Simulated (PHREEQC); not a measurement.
Part of a PHREEQC output (ion-association model, wateq4f.dat) (species under 1e-09 mol/kgw left out):

```
Initial solution 1.

-----------------------------Solution composition------------------------------

	Elements           Molality       Moles

	C(4)              6.600e-02   6.600e-02
	N(-3)             6.600e-02   6.600e-02

----------------------------Description of solution----------------------------

                                       pH  =   7.841      Charge balance
                                       pe  =   4.000
                        Activity of water  =   0.998
                 Ionic strength (mol/kgw)  =   6.491e-02
                       Mass of water (kg)  =   1.000e+00
                 Total alkalinity (eq/kg)  =   6.600e-02
                       Total CO2 (mol/kg)  =   6.600e-02
                       Temperature (°C)  =  20.00
                  Electrical balance (eq)  =  -6.418e-15
 Percent error, 100*(Cat-|An|)/(Cat+|An|)  =  -0.00
                               Iterations  =   5
                                  Total H  = 1.113389e+02
                                  Total O  = 5.570243e+01

----------------------------Distribution of species----------------------------

                                               Log       Log       Log    mole V
   Species          Molality    Activity  Molality  Activity     Gamma  cm³/mol

   OH-             5.914e-07   4.701e-07    -6.228    -6.328    -0.100     (0)
   H+              1.707e-08   1.441e-08    -7.768    -7.841    -0.074      0.00
   H2O             5.551e+01   9.978e-01     1.744    -0.001     0.000     18.05
C(4)          6.600e-02
   HCO3-           6.387e-02   5.206e-02    -1.195    -1.284    -0.089     (0)
   CO2             1.785e-03   1.811e-03    -2.748    -2.742     0.006     (0)
   CO3-2           3.447e-04   1.521e-04    -3.463    -3.818    -0.355     (0)
N(-3)         6.600e-02
   NH4+            6.456e-02   5.213e-02    -1.190    -1.283    -0.093     (0)
   NH3             1.439e-03   1.439e-03    -2.842    -2.842     0.000     (0)

------------------------------Saturation indices-------------------------------

  Phase               SI** log IAP   log K(293 K,   1 atm)

  CO2(g)           -1.34     -2.74   -1.41  CO2
  H2(g)           -23.68    -26.81   -3.13  H2
  H2O(g)           -1.64     -0.00    1.64  H2O
  NH3(g)           -4.71     -2.84    1.87  NH3
  O2(g)           -37.55    -40.40   -2.85  O2

**For a gas, SI = log10(fugacity). Fugacity = pressure * phi / 1 atm.
  For ideal gases, phi = 1.
```

Q: What share of the N does its main species hold, and what mean charge does dissolved N carry?

A: NH4+ holds 98 % of the N; over all its species the charge per N is 0.98.

This is a speciation only: nothing precipitates in the calculation. Carbamate, which ammonia and carbonate form, is missing from the database. Rows of some solids may be left out of the saturation table. The pe isn't typed and stays at its default of 4, so the indices of metals, sulfur and redox gases mean little.
